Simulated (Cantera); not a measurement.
Source: NASA polynomial tables (part measured, part estimated), evaluated in Cantera. Values are per mole of reaction as written; species without (g) are pure solids or liquids, kept so even where they would boil at 1 bar. VO: taken at fixed stoichiometry.

4 VO + H2O2(g) ⇌ 2 V2O3 + 2 H(g), with ΔH° = -138.1 kJ and ΔS° = 35.2 J/K at 300 K.

Task: How far is the shortcut ΔG° ≈ ΔH°(300 K) − T·ΔS°(300 K) from the full temperature-dependent value at 923, 1073, 1223, 1373, 1523, 1673, 1823, 1973, 2123 K?

Result: 
| T (K) | shortcut (kJ) | full (kJ) | difference (kJ) | difference in log10 K | condensed phases |
|---|---|---|---|---|---|
| 923 | -170.5 | -182.8 | 12.3 | -0.70 | VO(s), V2O3(s) |
| 1073 | -175.8 | -192.9 | 17.1 | -0.83 | VO(s), V2O3(s) |
| 1223 | -181.1 | -203.2 | 22.2 | -0.95 | VO(s), V2O3(s) |
| 1373 | -186.4 | -213.7 | 27.4 | -1.04 | VO(s), V2O3(s) |
| 1523 | -191.6 | -224.3 | 32.7 | -1.12 | VO(s), V2O3(s) |
| 1673 | -196.9 | -235.0 | 38.1 | -1.19 | VO(s), V2O3(s) |
| 1823 | -202.2 | -245.7 | 43.5 | -1.25 | VO(s), V2O3(s) |
| 1973 | -207.5 | -256.4 | 49.0 | -1.30 | VO(s), V2O3(s) |
| 2123 | -212.7 | -260.9 | 48.2 | -1.19 | VO(l), V2O3(s) |
The shortcut ignores heat capacities and the phase changes listed.
